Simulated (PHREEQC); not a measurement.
Consider water at 25 °C with 21 mmol/kgw CdCl2, 27 mmol/kgw CaCl2, 0.11 mmol/kgw H2SO4 and 9.2 mmol/kgw NaCl. Closed to the air; pH follows from the charge balance.

All values are PHREEQC results (ion-association model, wateq4f.dat), not measurements.

Task: Give the saturation index SI = log(IAP/K) of Halite (NaCl), Gypsum (CaSO4:2H2O), CdOHCl (CdOHCl), before anything precipitates. Which could form?

Result: Halite -4.92; Gypsum -2.10; CdOHCl -3.74. All of them are undersaturated. (pH 3.75.)
